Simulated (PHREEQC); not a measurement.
Part of a PHREEQC output (ion-association model, phreeqc.dat) (species under 1e-09 mol/kgw left out):

```
Initial solution 1.

-----------------------------Solution composition------------------------------

	Elements           Molality       Moles

	F                 2.395e-02   2.395e-02
	K                 7.300e-05   7.300e-05
	P                 1.700e-03   1.700e-03
	Si                4.800e-04   4.800e-04

----------------------------Description of solution----------------------------

                                       pH  =   2.324      Charge balance
                                       pe  =   4.000
    Specific Conductance (µS/cm,  20°C)  = 1668
                        Density (g/cm³)  =   0.99856
                               Volume (L)  =   1.00210
                        Activity of water  =   1.000
                 Ionic strength (mol/kgw)  =   5.648e-03
                       Mass of water (kg)  =   1.000e+00
                 Total alkalinity (eq/kg)  =  -2.558e-02
                       Temperature (°C)  =  20.00
                  Electrical balance (eq)  =  -5.834e-14
 Percent error, 100*(Cat-|An|)/(Cat+|An|)  =  -0.00
                               Iterations  =  12
                                  Total H  = 1.110395e+02
                                  Total O  = 5.551302e+01

----------------------------Distribution of species----------------------------

                                               Log       Log       Log    mole V
   Species          Molality    Activity  Molality  Activity     Gamma  cm³/mol

   H+              5.095e-03   4.743e-03    -2.293    -2.324    -0.031      0.00
   H2O             5.551e+01   9.995e-01     1.744    -0.000     0.000     18.05
F             2.395e-02
   HF              1.773e-02   1.775e-02    -1.751    -1.751     0.001     12.26
   F-              2.957e-03   2.728e-03    -2.529    -2.564    -0.035     -1.35
   SiF6-2          4.800e-04   3.515e-04    -3.319    -3.454    -0.135     42.38
   HF2-            1.930e-04   1.782e-04    -3.715    -3.749    -0.034     21.85
K             7.300e-05
   K+              7.300e-05   6.736e-05    -4.137    -4.172    -0.035      8.87
P             1.700e-03
   H2PO4-          1.058e-03   9.789e-04    -2.976    -3.009    -0.034     33.36
   H3PO4           6.425e-04   6.433e-04    -3.192    -3.192     0.001     47.12
   HPO4-2          1.701e-08   1.245e-08    -7.769    -7.905    -0.135      7.01
Si            4.800e-04
   SiF6-2          4.800e-04   3.515e-04    -3.319    -3.454    -0.135     42.38

------------------------------Saturation indices-------------------------------

  Phase               SI** log IAP   log K(293 K,   1 atm)

  Chalcedony       -5.55     -9.16   -3.61  SiO2
  H2(g)           -12.69    -15.78   -3.09  H2
  H2O(g)           -1.63     -0.00    1.63  H2O
  O2(g)           -59.62    -62.47   -2.85  O2
  Quartz           -5.10     -9.16   -4.06  SiO2
  SiO2(a)          -6.40     -9.16   -2.75  SiO2

**For a gas, SI = log10(fugacity). Fugacity = pressure * phi / 1 atm.
  For ideal gases, phi = 1.
```

Task: What share of the P does its main species hold, and what mean charge does dissolved P carry?

Result: H2PO4- holds 62 % of the P; over all its species the charge per P is -0.62.

Precipitation was switched off in this run. Complexes and solids missing from the database can't appear. SiF6-2 is the database's only silicon fluoride. Rows of some solids may be left out of the saturation table. The pe isn't typed and stays at its default of 4, so the indices of metals, sulfur and redox gases mean little. The printed conductance leaves out ions that have no diffusion coefficient in the database.
